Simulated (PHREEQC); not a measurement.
PHREEQC input (Pitzer model, pitzer.dat):

```
SOLUTION 1
  temp 25
  units mol/kgw
  pH 7 charge
  Cl 0.0054
  Sr 0.0027
  C(4) 0.0041
  S(6) 0.0033
  Mg 0.0033
END
```

Output:

```
Initial solution 1.

-----------------------------Solution composition------------------------------

	Elements           Molality       Moles

	C(4)              4.100e-03   4.100e-03
	Cl                5.400e-03   5.400e-03
	Mg                3.300e-03   3.300e-03
	S(6)              3.300e-03   3.300e-03
	Sr                2.700e-03   2.700e-03

----------------------------Description of solution----------------------------

                                       pH  =   4.393      Charge balance
                                       pe  =   4.000
    Specific Conductance (µS/cm,  25°C)  = 1377
                        Density (g/cm³)  =   0.99788
                               Volume (L)  =   1.00314
                        Activity of water  =   1.000
                 Ionic strength (mol/kgw)  =   2.134e-02
                       Mass of water (kg)  =   1.000e+00
                 Total alkalinity (eq/kg)  =   4.769e-15
                       Total CO2 (mol/kg)  =   4.100e-03
                       Temperature (°C)  =  25.00
                  Electrical balance (eq)  =  -9.209e-11
 Percent error, 100*(Cat-|An|)/(Cat+|An|)  =  -0.00
                               Iterations  =  12
                         Gamma iterations  =   3
                      Osmotic coefficient  =   0.88539
                         Density of water  =   0.99704
                                  Total H  = 1.110125e+02
                                  Total O  = 5.552767e+01

----------------------------Distribution of species----------------------------

                                                    MacInnes  MacInnes
                                MacInnes       Log       Log       Log    mole V
   Species          Molality    Activity  Molality  Activity     Gamma  cm³/mol

   H+              4.652e-05   4.047e-05    -4.332    -4.393    -0.060      0.00
   OH-             2.951e-10   2.500e-10    -9.530    -9.602    -0.072     -3.98
   H2O             5.551e+01   9.997e-01     1.744    -0.000     0.000     18.07
C(4)          4.100e-03
   CO2             4.047e-03   4.053e-03    -2.393    -2.392     0.001     34.43
   HCO3-           5.344e-05   4.560e-05    -4.272    -4.341    -0.069     24.89
   CO3-2           9.628e-11   5.159e-11   -10.016   -10.287    -0.271     -3.31
   MgCO3           7.937e-11   7.937e-11   -10.100   -10.100     0.000    -17.09
Cl            5.400e-03
   Cl-             5.400e-03   4.672e-03    -2.268    -2.330    -0.063     18.18
Mg            3.300e-03
   Mg+2            3.300e-03   1.816e-03    -2.481    -2.741    -0.260    -21.49
   MgCO3           7.937e-11   7.937e-11   -10.100   -10.100     0.000    -17.09
   MgOH+           7.935e-11   6.961e-11   -10.100   -10.157    -0.057     (0)
S(6)          3.300e-03
   SO4-2           3.293e-03   1.542e-03    -2.482    -2.812    -0.329     14.96
   HSO4-           6.928e-06   5.947e-06    -5.159    -5.226    -0.066     40.38
Sr            2.700e-03
   Sr+2            2.700e-03   1.410e-03    -2.569    -2.851    -0.282    -17.46

------------------------------Saturation indices-------------------------------

  Phase               SI** log IAP   log K(298 K,   1 atm)

  Bischofite      -12.00     -7.40    4.59  MgCl2:6H2O
  Brucite         -11.07    -21.95  -10.88  Mg(OH)2
  Celestite         1.00     -5.66   -6.66  SrSO4
  CO2(g)           -0.92     -2.39   -1.47  CO2
  Epsomite         -3.71     -5.55   -1.85  MgSO4:7H2O
  H2O(g)           -1.50     -0.00    1.50  H2O
  Hexahydrite      -3.99     -5.55   -1.57  MgSO4:6H2O
  Kieserite        -5.29     -5.55   -0.27  MgSO4:H2O
  Leonhardite      -4.67     -5.55   -0.89  MgSO4:4H2O
  Magnesite        -5.19    -13.03   -7.83  MgCO3
  MgCl2_2H2O      -21.96     -7.40   14.56  MgCl2:2H2O
  MgCl2_4H2O      -14.38     -7.40    6.98  MgCl2:4H2O
  Pentahydrite     -4.27     -5.55   -1.28  MgSO4:5H2O

**For a gas, SI = log10(fugacity). Fugacity = pressure * phi / 1 atm.
  For ideal gases, phi = 1.
```

Precipitation was switched off in this run. Saturation is exceeded, for instance for Celestite; the values hold only as long as no solid forms. Species that the database lacks are ignored. Rows of some solids may be left out of the saturation table. The pe isn't typed and stays at its default of 4, so the indices of metals, sulfur and redox gases mean little.
